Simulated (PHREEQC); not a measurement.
Dissolve 2.1 mmol/kgw HF, 0.62 mmol/kgw (CH3)4NF and 0.8 mmol/kgw H3PO4 at 85 °C. Closed to the air; pH follows from the charge balance.

Computed with PHREEQC (ion-association model, phreeqc.dat).

No solid was allowed to form.

**Question.** Order these F species by the share of F that they hold, largest first: HF, F-, HF2-.

**Answer.** HF (76 %), F- (24 %), HF2- (0.41 %)

The pH is 3.17 and the ionic strength 0.00133 mol/kgw. (CH3)4N+ isn't in the database: it is added as a free cation with an ion size of 4 Å. Constants without temperature data keep their 25 °C values here.
